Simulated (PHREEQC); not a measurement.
Make-up at 5 °C: 0.0053 mol FeSO4, 0.00085 mol Rb2SO4 and 0.00017 mol CsI per kg of water. Closed to the air; pH follows from the charge balance.

The numbers come from PHREEQC with the ion-association model, wateq4f.dat.

Precipitation was switched off in this run.

Problem. What pH, ionic strength does the model give?

Solution. pH 6.42; ionic strength 0.0201 mol/kgw.

Problem. In which forms is Fe present?

Solution. Fe+2 82 %, FeSO4 18 % of the Fe.

Species that the database lacks are ignored. Away from 25 °C the constants follow the database's enthalpies or fits; those with neither stay at their 25 °C values.
